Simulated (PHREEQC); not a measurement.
Part of a PHREEQC output (ion-association model, phreeqc.dat) (species under 1e-09 mol/kgw left out):

```
Initial solution 1.

-----------------------------Solution composition------------------------------

	Elements           Molality       Moles

	Cl                6.100e-02   6.100e-02
	F                 4.030e-02   4.030e-02
	N(-3)             2.000e-02   2.000e-02
	Si                5.000e-05   5.000e-05

----------------------------Description of solution----------------------------

                                       pH  =   1.448      Charge balance
                                       pe  =   4.000
    Specific Conductance (µS/cm,  25°C)  = 17991
                        Density (g/cm³)  =   0.99845
                               Volume (L)  =   1.00493
                        Activity of water  =   0.997
                 Ionic strength (mol/kgw)  =   6.221e-02
                       Mass of water (kg)  =   1.000e+00
                 Total alkalinity (eq/kg)  =  -8.130e-02
                       Temperature (°C)  =  25.00
                  Electrical balance (eq)  =  -2.894e-13
 Percent error, 100*(Cat-|An|)/(Cat+|An|)  =  -0.00
                               Iterations  =  12
                                  Total H  = 1.111735e+02
                                  Total O  = 5.550622e+01

----------------------------Distribution of species----------------------------

                                               Log       Log       Log    mole V
   Species          Molality    Activity  Molality  Activity     Gamma  cm³/mol

   H+              4.216e-02   3.562e-02    -1.375    -1.448    -0.073      0.00
   H2O             5.551e+01   9.972e-01     1.744    -0.001     0.000     18.07
Cl            6.100e-02
   Cl-             6.100e-02   4.879e-02    -1.215    -1.312    -0.097     18.28
F             4.030e-02
   HF              3.880e-02   3.936e-02    -1.411    -1.405     0.006     12.50
   F-              9.251e-04   7.368e-04    -3.034    -3.133    -0.099     -1.11
   HF2-            1.376e-04   1.113e-04    -3.861    -3.954    -0.092     22.27
   SiF6-2          5.000e-05   2.178e-05    -4.301    -4.662    -0.361     43.39
N(-3)         2.000e-02
   NH4+            2.000e-02   1.568e-02    -1.699    -1.805    -0.106     18.13
Si            5.000e-05
   SiF6-2          5.000e-05   2.178e-05    -4.301    -4.662    -0.361     43.39

------------------------------Saturation indices-------------------------------

  Phase               SI** log IAP   log K(298 K,   1 atm)

  Chalcedony       -6.70    -10.26   -3.55  SiO2
  H2(g)           -10.95    -14.05   -3.10  H2
  H2O(g)           -1.50     -0.00    1.50  H2O
  NH3(g)          -11.40     -9.60    1.80  NH3
  O2(g)           -61.40    -64.29   -2.89  O2
  Quartz           -6.27    -10.26   -3.98  SiO2
  SiO2(a)          -7.54    -10.26   -2.71  SiO2

**For a gas, SI = log10(fugacity). Fugacity = pressure * phi / 1 atm.
  For ideal gases, phi = 1.
```

What share of the F does its main species hold, and what mean charge does dissolved F carry?

HF holds 96 % of the F; over all its species the charge per F is -0.03.

This is a speciation only: nothing precipitates in the calculation. SiF6-2 is the database's only silicon fluoride. Rows of some solids may be left out of the saturation table. The pe isn't typed and stays at its default of 4, so the indices of metals, sulfur and redox gases mean little.
